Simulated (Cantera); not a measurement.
A closed system holds: 1 mol Si, 2 mol HBr, at 10000 Pa.

Method: chemical equilibrium by Gibbs-energy minimisation in Cantera with the NASA 1993 tables (ideal gas, pure condensed phases). Candidate condensed phases: Br2, Si; 19 gas species. The tables' values for SiBr3 are old estimates; treat these amounts as uncertain. Equilibrium is a limit: real reactors are often held back by kinetics, nucleation or transport.

x: gas mole fraction; n: condensed amount in mol.

| T (°C) | x H2 | x SiBr4 | x HBr | x SiBr2 | x SiHBr3 | x SiBr3 | n Si(s) |
|---|---|---|---|---|---|---|---|
| 575 | 0.653 | 0.318 | 0.0108 | 0.000122 | 0.0173 | 0.000199 | 0.497 |
| 600 | 0.651 | 0.316 | 0.0140 | 0.000225 | 0.0176 | 0.000307 | 0.498 |
| 625 | 0.648 | 0.315 | 0.0179 | 0.000400 | 0.0179 | 0.000462 | 0.499 |
| 650 | 0.645 | 0.313 | 0.0226 | 0.000689 | 0.0181 | 0.000678 | 0.501 |
| 675 | 0.641 | 0.310 | 0.0281 | 0.00115 | 0.0183 | 0.000975 | 0.502 |
| 700 | 0.636 | 0.307 | … | … | 0.0184 | 0.00137 | 0.504 |
| 725 | 0.631 | 0.303 | 0.0417 | 0.00296 | 0.0184 | 0.00190 | 0.505 |
| 750 | 0.625 | 0.299 | 0.0500 | 0.00457 | 0.0184 | 0.00257 | 0.507 |
| 775 | 0.618 | 0.294 | 0.0592 | 0.00689 | 0.0183 | 0.00342 | 0.509 |
| 800 | 0.610 | 0.287 | 0.0695 | 0.0102 | 0.0182 | 0.00448 | 0.510 |
| 825 | 0.601 | 0.280 | … | … | 0.0179 | 0.00576 | 0.510 |
| 850 | 0.590 | 0.271 | 0.0927 | 0.0208 | 0.0175 | 0.00729 | 0.510 |
| 875 | 0.579 | 0.260 | 0.106 | 0.0288 | 0.0170 | 0.00906 | 0.508 |
| 900 | 0.567 | 0.247 | 0.119 | 0.0392 | 0.0164 | 0.0111 | 0.505 |

Q: Complete the blanks.

A: 
- 825, x HBr: 0.0807
- 825, x SiBr2: 0.0147
- 700, x HBr: 0.0344
- 700, x SiBr2: 0.00187
